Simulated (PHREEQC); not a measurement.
0.2 g of hydrous ferric oxide (600 m²/g; 0.2 weak and 0.005 strong sites per Fe, Dzombak-Morel constants, diffuse double layer) in 1 kg of water with 0.001 mol/kgw of an inert sodium salt and 3.3e-05 mol CdCl2, at 25 °C; the pH is set by adding NaOH or the inert anion's acid. Oxygen alone is held at its pressure in air (log pO2 = -0.68). No CO2 enters from the air. Precipitation was switched off in this run.

All values are PHREEQC results (ion-association model, wateq4f.dat), not measurements.

```json
[
 {"pH": "4", "Cd sorbed (%)": "0.0", "surface charge σ (C/m²)": "0.122", "surface potential ψ (mV)": "209"},
 {"pH": "4.38", "Cd sorbed (%)": "0.0", "surface charge σ (C/m²)": "0.090", "surface potential ψ (mV)": "195"},
 {"pH": "4.75", "Cd sorbed (%)": "0.1", "surface charge σ (C/m²)": "0.066", "surface potential ψ (mV)": "180"},
 {"pH": "5.12", "Cd sorbed (%)": "0.5", "surface charge σ (C/m²)": "[?]", "surface potential ψ (mV)": "163"},
 {"pH": "5.5", "Cd sorbed (%)": "2.2", "surface charge σ (C/m²)": "0.033", "surface potential ψ (mV)": "145"},
 {"pH": "5.88", "Cd sorbed (%)": "8.6", "surface charge σ (C/m²)": "0.022", "surface potential ψ (mV)": "126"},
 {"pH": "6.25", "Cd sorbed (%)": "20.7", "surface charge σ (C/m²)": "0.015", "surface potential ψ (mV)": "107"},
 {"pH": "6.62", "Cd sorbed (%)": "32.5", "surface charge σ (C/m²)": "0.010", "surface potential ψ (mV)": "88"},
 {"pH": "7", "Cd sorbed (%)": "46.6", "surface charge σ (C/m²)": "0.007", "surface potential ψ (mV)": "67"},
 {"pH": "7.38", "Cd sorbed (%)": "[?]", "surface charge σ (C/m²)": "0.004", "surface potential ψ (mV)": "[?]"},
 {"pH": "7.75", "Cd sorbed (%)": "91.1", "surface charge σ (C/m²)": "[?]", "surface potential ψ (mV)": "28"},
 {"pH": "8.12", "Cd sorbed (%)": "98.1", "surface charge σ (C/m²)": "0.001", "surface potential ψ (mV)": "[?]"},
 {"pH": "8.5", "Cd sorbed (%)": "99.6", "surface charge σ (C/m²)": "-0.001", "surface potential ψ (mV)": "-14"},
 {"pH": "8.88", "Cd sorbed (%)": "[?]", "surface charge σ (C/m²)": "-0.003", "surface potential ψ (mV)": "[?]"},
 {"pH": "9.25", "Cd sorbed (%)": "100.0", "surface charge σ (C/m²)": "-0.005", "surface potential ψ (mV)": "-57"},
 {"pH": "9.62", "Cd sorbed (%)": "100.0", "surface charge σ (C/m²)": "-0.009", "surface potential ψ (mV)": "-78"},
 {"pH": "10", "Cd sorbed (%)": "100.0", "surface charge σ (C/m²)": "-0.014", "surface potential ψ (mV)": "-99"}
]
```

Task: What belongs in the gaps?

Result: 
- 5.12, surface charge σ (C/m²): 0.047
- 7.38, Cd sorbed (%): 71.3
- 7.38, surface potential ψ (mV): 48
- 7.75, surface charge σ (C/m²): 0.002
- 8.12, surface potential ψ (mV): 8
- 8.88, Cd sorbed (%): 99.9
- 8.88, surface potential ψ (mV): -36
